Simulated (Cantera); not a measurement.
Cantera with NASA thermochemical tables; ideal gases at 1 bar, condensed phases pure. Values are per mole of reaction as written; species without (g) are pure solids or liquids, kept so even where they would boil at 1 bar.

N₂(g) + 3 SrF₂ ⇌ 2 NF₃(g) + 3 Sr, with ΔH° = 3388.6 kJ and ΔS° = 247.6 J/K at 300 K.

Question: How far is the shortcut ΔG° ≈ ΔH°(300 K) − T·ΔS°(300 K) from the full temperature-dependent value at 1348, 1448, 1548, 1648, 1748, 1848 K?

Answer: 
| T (K) | shortcut (kJ) | full (kJ) | difference (kJ) | difference in log10 K | condensed phases |
|---|---|---|---|---|---|
| 1348 | 3054.9 | 3084.0 | -29.1 | 1.13 | SrF₂(s), Sr(l) |
| 1448 | 3030.2 | 3063.3 | -33.2 | 1.20 | SrF₂(s), Sr(l) |
| 1548 | 3005.4 | 3043.8 | -38.4 | 1.30 | SrF₂(s), Sr(l) |
| 1648 | 2980.6 | 3025.4 | -44.8 | 1.42 | SrF₂(s), Sr(l) |
| 1748 | 2955.9 | 3008.0 | -52.1 | 1.56 | SrF₂(s), Sr(l) |
| 1848 | 2931.1 | 2996.0 | -64.9 | 1.83 | SrF₂(l), Sr(l) |
The shortcut ignores heat capacities and the phase changes listed.
